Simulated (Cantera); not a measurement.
A closed system holds: 1 mol Si3N4, 1.6 mol CO2, a varied amount of N2, 0.014 mol O2, held at 0.00430 bar.

Equilibrium computed with Cantera from the NASA thermochemical tables; the gas is ideal and each condensed phase is pure. Candidate condensed phases: C, Si, SiC, SiO2, Si2N2O, Si3N4; 34 gas species. Mutual solubility and eutectic melting of coexisting phases are not modelled. The tables hold silica as quartz up to 1696 K and as liquid above; real silica turns to tridymite and cristobalite and melts near 1996 K. Equilibrium is a limit: real reactors are often held back by kinetics, nucleation or transport.

Stable condensed phases, one row left out:

```
T in K \ n(N2) in mol
          46  98 150 200 250 310 360 410 460 510 560 620
   1750    A   A   A   A   A   A   A   A   A   A   A   A
   1700    B   B   B   A   A   A   A   A   A   A   A   A
   1650    B   B   B   B   B   B   B   B   B   B   B   B
   1600    C   C   B   B   B   B   B   B   B   B   B   B
   1550    C   C   C   C   C   C   C   C   C   C   C   C
   1500    D   C   C   C   C   C   C   C   C   C   C   C
   1450    D   D   D   D   D   D   C   C   C   C   C   C
   1350    D   D   D   D   D   D   D   D   D   D   D   D
   1300    D   D   D   D   D   D   D   D   D   D   D   D
   1250    D   D   D   D   D   D   D   D   D   D   D   D
```

A: SiC; B: SiC + Si2N2O; C: Si2N2O; D: SiO2 + Si2N2O.

**Question.** Give the row for 1400 K.

**Answer.** 46: SiO2 + Si2N2O; 98: SiO2 + Si2N2O; 150: SiO2 + Si2N2O; 200: SiO2 + Si2N2O; 250: SiO2 + Si2N2O; 310: SiO2 + Si2N2O; 360: SiO2 + Si2N2O; 410: SiO2 + Si2N2O; 460: SiO2 + Si2N2O; 510: SiO2 + Si2N2O; 560: SiO2 + Si2N2O; 620: SiO2 + Si2N2O.
